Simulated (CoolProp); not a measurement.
A single-stage vapour-compression cycle with the fluid: evaporating at 285.15 K (dew point), condensing at 315.15 K (bubble point), superheat 10 K, subcooling 0 K, compressor efficiency 0.9, no pressure losses. The same conditions are run with several fluids, on thermodynamics alone (safety and materials aside).

Computed with CoolProp (reference Helmholtz-energy equation of state of each fluid (R507A: Lemmon 2003; R1224YDZ: Akasaka 2023; R1234ze(Z): Akasaka 2019; chlorine: Thol 2021; R236EA: Rui 2013; carbonyl sulfide: Lemmon 2006)). Blends and air are pseudo-pure fits.

Q: Rank R507A, R1224YDZ, R1234ze(Z), chlorine, R236EA, carbonyl sulfide by cooling COP, highest first.

A: R1234ze(Z) (7.65), R1224YDZ (7.59), R236EA (7.44), chlorine (7.39), carbonyl sulfide (7.18), R507A (6.50)

```tsv
fluid	pressure ratio	discharge temperature (K)	refrigerating effect (kJ/kg)	volumetric capacity (kJ/m³)
R507A	2.19	329.1	115	5010
R1224YDZ	2.86	323.5	144	822
R1234ze(Z)	2.79	328.4	184	991
chlorine	2.24	366.3	233	3900
R236EA	2.81	320.2	133	1100
carbonyl sulfide	2.09	349.6	226	5710
```
